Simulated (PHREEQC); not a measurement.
Part of a PHREEQC output (ion-association model, wateq4f.dat) (species under 1e-09 mol/kgw left out):

```
Initial solution 1.

-----------------------------Solution composition------------------------------

	Elements           Molality       Moles

	Cs                4.300e-04   4.300e-04
	F                 6.943e-02   6.943e-02
	P                 3.500e-03   3.500e-03
	Si                3.200e-04   3.200e-04

----------------------------Description of solution----------------------------

                                       pH  =   2.142      Charge balance
                                       pe  =   4.000
                        Activity of water  =   0.999
                 Ionic strength (mol/kgw)  =   8.612e-03
                       Mass of water (kg)  =   1.000e+00
                 Total alkalinity (eq/kg)  =  -7.250e-02
                       Temperature (°C)  =  25.00
                  Electrical balance (eq)  =  -1.095e-13
 Percent error, 100*(Cat-|An|)/(Cat+|An|)  =  -0.00
                               Iterations  =  13
                                  Total H  = 1.110907e+02
                                  Total O  = 5.552022e+01

----------------------------Distribution of species----------------------------

                                               Log       Log       Log    mole V
   Species          Molality    Activity  Molality  Activity     Gamma  cm³/mol

   H+              7.862e-03   7.218e-03    -2.104    -2.142    -0.037      0.00
   H2O             5.551e+01   9.988e-01     1.744    -0.001     0.000     18.07
Cs            4.300e-04
   Cs+             4.300e-04   3.904e-04    -3.367    -3.409    -0.042     (0)
F             6.943e-02
   HF              4.845e-02   4.855e-02    -1.315    -1.314     0.001     (0)
   H2F2            6.131e-03   6.143e-03    -2.212    -2.212     0.001     (0)
   F-              4.950e-03   4.485e-03    -2.305    -2.348    -0.043     (0)
   HF2-            9.220e-04   8.356e-04    -3.035    -3.078    -0.043     (0)
   SiF6-2          3.200e-04   2.192e-04    -3.495    -3.659    -0.164     (0)
P             3.500e-03
   H2PO4-          1.780e-03   1.621e-03    -2.749    -2.790    -0.041     (0)
   H3PO4           1.720e-03   1.723e-03    -2.765    -2.764     0.001     (0)
   HPO4-2          2.036e-08   1.395e-08    -7.691    -7.856    -0.164     (0)
Si            3.200e-04
   SiF6-2          3.200e-04   2.192e-04    -3.495    -3.659    -0.164     (0)

------------------------------Saturation indices-------------------------------

  Phase               SI** log IAP   log K(298 K,   1 atm)

  Chalcedony       -7.63    -11.18   -3.55  SiO2
  Cristobalite     -7.60    -11.18   -3.59  SiO2
  H2(g)           -12.28    -15.43   -3.15  H2
  H2O(g)           -1.51     -0.00    1.51  H2O
  O2(g)           -58.62    -61.51   -2.89  O2
  Quartz           -7.20    -11.18   -3.98  SiO2
  Silicagel        -8.17    -11.18   -3.02  SiO2
  SiO2(a)          -8.47    -11.18   -2.71  SiO2

**For a gas, SI = log10(fugacity). Fugacity = pressure * phi / 1 atm.
  For ideal gases, phi = 1.
```

### Question
What share of the F does its main species hold, and what mean charge does dissolved F carry?

### Answer
HF holds 70 % of the F; over all its species the charge per F is -0.09.

Precipitation was switched off in this run. wateq4f.dat counts part of the HF as a dimer, H2F2, which phreeqc.dat doesn't know; its constant is uncertain. H3PO4, which wateq4f.dat lacks, is added to it with the constant of phreeqc.dat. SiF6-2 is the database's only silicon fluoride. Rows of some solids may be left out of the saturation table. The pe isn't typed and stays at its default of 4, so the indices of metals, sulfur and redox gases mean little.
